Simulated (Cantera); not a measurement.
A Cantera script and its output.

```python
import numpy as np
import cantera as ct

gas = ct.Solution("gri30.yaml")
gas.TPX = 1923, 14000, {'CH4': 0.01, 'H2': 1, 'CO2': 0.0021, 'N2': 0.0019}
reactor = ct.IdealGasConstPressureReactor(gas, energy="off", clone=False)
net = ct.ReactorNet([reactor])
net.rtol, net.atol = 1e-08, 1e-18
show = ['CH4', 'H2', 'CO2', 'H2O', 'O', 'CH2']
times = np.geomspace(2e-05, 5, 15)

steps = ct.SolutionArray(gas, extra=["t"])
rows = []
print(f"{'t/s':>10s}{'T/K':>9s}{'P/Pa':>11s}" + "".join(f"{s:>11s}" for s in show))
for t in times:
    while net.time < t:
        t_next = net.step()
        steps.append(gas.state, t=t_next)
    rows.append([np.interp(t, steps.t, y) for y in (steps.T, steps.P, *steps(*show).X.T)])
    print(f"{t:10.3e}{rows[-1][0]:9.1f}{rows[-1][1]:11.4g}" + "".join(f"{x:11.3e}" for x in rows[-1][2:]))
rate = np.gradient(steps.T, steps.t)
print("integrator steps:", len(steps.t))
if steps.T.max() > steps.T[0] + 200:
    print(f"time of steepest temperature rise: {steps.t[rate.argmax()]:.4e} s")
gas.TPX = 1923, 14000, {'CH4': 0.01, 'H2': 1, 'CO2': 0.0021, 'N2': 0.0019}
gas.equilibrate("TP")
print(f"equilibrium (TP): T = {gas.T:.1f} K  " + "  ".join(f"{s} {gas[s].X[0]:.3e}" for s in show))
```

It prints:

```
       t/s      T/K       P/Pa        CH4         H2        CO2        H2O          O        CH2
 2.000e-05   1923.0    1.4e+04  9.858e-03  9.862e-01  2.071e-03  5.199e-08  3.123e-13  7.985e-11
 4.860e-05   1923.0    1.4e+04  9.853e-03  9.862e-01  2.071e-03  3.250e-07  3.625e-13  4.402e-10
 1.181e-04   1923.0    1.4e+04  9.841e-03  9.861e-01  2.069e-03  1.966e-06  6.653e-13  2.531e-09
 2.869e-04   1923.0    1.4e+04  9.811e-03  9.859e-01  2.059e-03  1.168e-05  2.479e-12  1.461e-08
 6.971e-04   1923.0    1.4e+04  9.739e-03  9.856e-01  2.003e-03  6.765e-05  1.367e-11  8.153e-08
 1.694e-03   1923.0    1.4e+04  9.553e-03  9.846e-01  1.715e-03  3.537e-04  8.907e-11  3.847e-07
 4.116e-03   1923.0    1.4e+04  9.033e-03  9.830e-01  8.389e-04  1.226e-03  4.415e-10  9.898e-07
 1.000e-02   1923.0    1.4e+04  7.838e-03  9.827e-01  8.924e-05  1.968e-03  7.559e-10  1.078e-06
 2.430e-02   1923.0    1.4e+04  5.885e-03  9.836e-01  1.311e-06  2.041e-03  7.873e-10  8.410e-07
 5.904e-02   1923.0    1.4e+04  3.640e-03  9.848e-01  9.975e-07  2.012e-03  7.875e-10  5.423e-07
 1.435e-01   1923.0    1.4e+04  1.886e-03  9.857e-01  9.913e-07  1.952e-03  7.745e-10  2.911e-07
 3.486e-01   1923.0    1.4e+04  9.108e-04  9.863e-01  9.795e-07  1.828e-03  7.314e-10  1.439e-07
 8.469e-01   1923.0    1.4e+04  5.088e-04  9.866e-01  9.358e-07  1.570e-03  6.312e-10  8.128e-08
 2.058e+00   1923.0    1.4e+04  3.801e-04  9.869e-01  7.793e-07  1.105e-03  4.454e-10  6.084e-08
 5.000e+00   1923.0    1.4e+04  2.937e-04  9.873e-01  4.224e-07  4.982e-04  2.013e-10  4.696e-08
integrator steps: 961
equilibrium (TP): T = 1923.0 K  CH4 1.882e-04  H2 9.876e-01  CO2 3.294e-11  H2O 3.415e-08  O 1.426e-14  CH2 3.005e-08
```

Cantera simulation using GRI-Mech 3.0 (53 species, 325 reactions); the numbers are that mechanism's predictions, not measurements. GRI-Mech 3.0 stops at C3 and has no aromatics, soot or wall deposition, so with more carbon than oxygen in the feed, carbon stays in small species such as C2H2 where larger ones or solid carbon would form.
